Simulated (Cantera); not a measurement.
Si + Br2 (silicon etching in halogen gases)

Charge: 1 mol Si, 4.8 mol Br2, equilibrated at 0.000540 bar.

Method: chemical equilibrium by Gibbs-energy minimisation in Cantera with the NASA 1993 tables (ideal gas, pure condensed phases). Candidate condensed phases: Br2, Si; 9 gas species. The tables' values for SiBr3, SiBr are old estimates; treat these amounts as uncertain. The numbers say what is thermodynamically allowed, not how fast it happens.

| T (°C) | x Br | x SiBr4 | x SiBr2 | x Br2 | x SiBr3 |
|---|---|---|---|---|---|
| 950 | 0.718 | 0.168 | 1.67e-5 | 0.114 | 0.000216 |
| 1000 | 0.777 | 0.160 | 0.000128 | 0.0621 | 0.000659 |
| 1050 | 0.811 | 0.153 | 0.000898 | 0.0333 | 0.00191 |
| 1100 | 0.830 | 0.141 | 0.00541 | 0.0181 | 0.00502 |
| 1150 | 0.846 | 0.110 | 0.0241 | 0.0102 | 0.0103 |
| 1200 | 0.862 | 0.0560 | 0.0626 | 0.00602 | 0.0130 |
| 1250 | 0.874 | 0.0182 | 0.0939 | 0.00363 | 0.00990 |
| 1300 | 0.879 | 0.00492 | 0.107 | 0.00223 | 0.00596 |
| 1350 | 0.881 | 0.00132 | 0.112 | 0.00140 | 0.00340 |
| 1400 | 0.882 | 0.000373 | 0.114 | 0.000899 | 0.00196 |
| 1450 | 0.883 | 0.000112 | 0.115 | 0.000593 | 0.00115 |
| 1500 | 0.883 | 3.59e-5 | 0.115 | 0.000400 | 0.000693 |
x: gas mole fraction; nothing condenses.

From 950 °C to 1500 °C nothing is condensed. The main Si-bearing gas is SiBr4 at 950 °C and SiBr2 at 1500 °C.
